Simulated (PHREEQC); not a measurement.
Part of a PHREEQC output (ion-association model, wateq4f.dat) (species under 1e-09 mol/kgw left out):

```
Initial solution 1.

-----------------------------Solution composition------------------------------

	Elements           Molality       Moles

	K                 1.680e-02   1.680e-02
	P                 5.600e-03   5.600e-03
	Si                4.500e-06   4.500e-06
	Tma               9.500e-03   9.500e-03

----------------------------Description of solution----------------------------

                                       pH  =  12.006      Charge balance
                                       pe  =   4.000
                        Activity of water  =   0.999
                 Ionic strength (mol/kgw)  =   3.759e-02
                       Mass of water (kg)  =   1.000e+00
                 Total alkalinity (eq/kg)  =   2.070e-02
                       Temperature (°C)  =  25.00
                  Electrical balance (eq)  =  -8.517e-15
 Percent error, 100*(Cat-|An|)/(Cat+|An|)  =  -0.00
                               Iterations  =  10
                                  Total H  = 1.110274e+02
                                  Total O  = 5.554084e+01

----------------------------Distribution of species----------------------------

                                               Log       Log       Log    mole V
   Species          Molality    Activity  Molality  Activity     Gamma  cm³/mol

   OH-             1.221e-02   1.013e-02    -1.913    -1.994    -0.081     (0)
   H2O             5.551e+01   9.993e-01     1.744    -0.000     0.000     18.07
K             1.680e-02
   K+              1.676e-02   1.393e-02    -1.776    -1.856    -0.080     (0)
   KHPO4-          4.302e-05   3.631e-05    -4.366    -4.440    -0.074     (0)
P             5.600e-03
   PO4-3           2.889e-03   6.106e-04    -2.539    -3.214    -0.675     (0)
   HPO4-2          2.668e-03   1.337e-03    -2.574    -2.874    -0.300     (0)
   KHPO4-          4.302e-05   3.631e-05    -4.366    -4.440    -0.074     (0)
   H2PO4-          2.519e-08   2.126e-08    -7.599    -7.672    -0.074     (0)
Si            4.500e-06
   H3SiO4-         4.022e-06   3.355e-06    -5.396    -5.474    -0.079     (0)
   H2SiO4-2        4.552e-07   2.312e-07    -6.342    -6.636    -0.294     (0)
   H4SiO4          2.227e-08   2.246e-08    -7.652    -7.649     0.004     (0)
Tma           9.500e-03
   Tma+            9.500e-03   7.923e-03    -2.022    -2.101    -0.079     (0)

------------------------------Saturation indices-------------------------------

  Phase               SI** log IAP   log K(298 K,   1 atm)

  Chalcedony       -4.10     -7.65   -3.55  SiO2
  Cristobalite     -4.06     -7.65   -3.59  SiO2
  H2(g)           -32.01    -35.16   -3.15  H2
  H2O(g)           -1.51     -0.00    1.51  H2O
  O2(g)           -19.17    -22.06   -2.89  O2
  Quartz           -3.67     -7.65   -3.98  SiO2
  Silicagel        -4.63     -7.65   -3.02  SiO2
  SiO2(a)          -4.94     -7.65   -2.71  SiO2

**For a gas, SI = log10(fugacity). Fugacity = pressure * phi / 1 atm.
  For ideal gases, phi = 1.
```

**Question.** What share of the Si does its main species hold, and what mean charge does dissolved Si carry?

**Answer.** H3SiO4- holds 89 % of the Si; over all its species the charge per Si is -1.10.

This is a speciation only: nothing precipitates in the calculation. Species that the database lacks are ignored. (CH3)4N+ isn't in the database: it is added as a free cation with an ion size of 4 Å. H3PO4, which wateq4f.dat lacks, is added to it with the constant of phreeqc.dat. Rows of some solids may be left out of the saturation table. The pe isn't typed and stays at its default of 4, so the indices of metals, sulfur and redox gases mean little.
